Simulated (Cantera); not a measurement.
An adiabatic, constant-pressure homogeneous reactor starts with C2H4 : O2 : N2 = 1 : 1.36 : 5.13 (molar parts), at 1700 K and 1200000 Pa. Integrator tolerance rtol = 1e-08.

Detailed kinetics in Cantera: GRI-Mech 3.0 (53 species, 325 reactions). GRI-Mech 3.0 was tuned for natural gas; its chemistry of ethylene as a main component is partial and can be far from experiment. The pressure lies above the range GRI-Mech 3.0 was tuned for (to about 10 atm).

Q: What does this change do: 0.051 parts H2 added?

A: 
```json
[
 {"quantity": "time of steepest temperature rise", "before": "1.64 µs", "after": "1.55 µs"},
 {"quantity": "temperature at 2.00 s", "before": "2915 K", "after": "2909 K"},
 {"quantity": "equilibrium temperature", "before": "2915 K", "after": "2909 K"},
 {"quantity": "x(C2H4) at 2.00 s", "before": "<1e-12 (gas-phase equilibrium <1e-12)", "after": "<1e-12 (gas-phase equilibrium <1e-12)"},
 {"quantity": "x(O2) at 2.00 s", "before": "1.78e-5 (gas-phase equilibrium 1.78e-5)", "after": "1.61e-5 (gas-phase equilibrium 1.61e-5)"},
 {"quantity": "x(C2H) at 2.00 s", "before": "<1e-12 (gas-phase equilibrium <1e-12)", "after": "<1e-12 (gas-phase equilibrium <1e-12)"},
 {"quantity": "x(C2H2) at 2.00 s", "before": "2.10e-11 (gas-phase equilibrium 2.28e-11)", "after": "2.27e-11 (gas-phase equilibrium 2.47e-11)"},
 {"quantity": "x(CH2CO) at 2.00 s", "before": "9.85e-12 (gas-phase equilibrium 1.07e-11)", "after": "1.04e-11 (gas-phase equilibrium 1.13e-11)"},
 {"quantity": "x(H2) at 2.00 s", "before": "0.146 (gas-phase equilibrium 0.146)", "after": "0.150 (gas-phase equilibrium 0.150)"}
]
```

Q: What does this change do: pressure from 1200000 Pa to 29000 Pa?

A: 
| quantity | before | after |
|---|---|---|
| time of steepest temperature rise | 1.64 µs | 52.3 µs |
| temperature at 2.00 s | 2915 K | 2711 K |
| equilibrium temperature | 2915 K | 2711 K |
| x(C2H4) at 2.00 s | <1e-12 (gas-phase equilibrium <1e-12) | <1e-12 (gas-phase equilibrium <1e-12) |
| x(O2) at 2.00 s | 1.78e-5 (gas-phase equilibrium 1.78e-5) | 0.000152 (gas-phase equilibrium 0.000152) |
| x(C2H) at 2.00 s | <1e-12 (gas-phase equilibrium <1e-12) | <1e-12 (gas-phase equilibrium <1e-12) |
| x(C2H2) at 2.00 s | 2.10e-11 (gas-phase equilibrium 2.28e-11) | <1e-12 (gas-phase equilibrium <1e-12) |
| x(CH2CO) at 2.00 s | 9.85e-12 (gas-phase equilibrium 1.07e-11) | <1e-12 (gas-phase equilibrium <1e-12) |
| x(H2) at 2.00 s | 0.146 (gas-phase equilibrium 0.146) | 0.134 (gas-phase equilibrium 0.134) |
